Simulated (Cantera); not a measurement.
Input (Python, Cantera):

```python
import numpy as np
import cantera as ct

gas = ct.Solution("gri30.yaml")


def delay(T, t_max=10):
    gas.TPX = T, 500000, {'C2H4': 1, 'O2': 5.77, 'N2': 21.7, 'H2': 0.29}
    reactor = ct.IdealGasConstPressureReactor(gas, clone=False)
    net = ct.ReactorNet([reactor])
    net.rtol, net.atol = 1e-8, 1e-16
    while net.time < t_max:
        t_old, T_old = net.time, reactor.T
        net.step()
        if reactor.T > T + 400:  # ignition: a rise of 400 K
            return t_old + (T + 400 - T_old) / (reactor.T - T_old) * (net.time - t_old)
    return np.nan


taus = []
for T in [1150, 1250, 1350, 1450, 1550, 1650, 1750, 1850, 1950]:
    taus.append(delay(T))
    print(f"T0 = {T:6g} K   tau = {taus[-1]:.4e} s")
```

Result:

```
T0 =   1150 K   tau = 7.9491e-04 s
T0 =   1250 K   tau = 8.2836e-05 s
T0 =   1350 K   tau = 2.0587e-05 s
T0 =   1450 K   tau = 1.0070e-05 s
T0 =   1550 K   tau = 6.3019e-06 s
T0 =   1650 K   tau = 4.4242e-06 s
T0 =   1750 K   tau = 3.3071e-06 s
T0 =   1850 K   tau = 2.5664e-06 s
T0 =   1950 K   tau = 2.0422e-06 s
```

Detailed kinetics in Cantera: GRI-Mech 3.0 (53 species, 325 reactions). GRI-Mech 3.0 was tuned for natural gas; its chemistry of ethylene as a main component is partial and can be far from experiment.
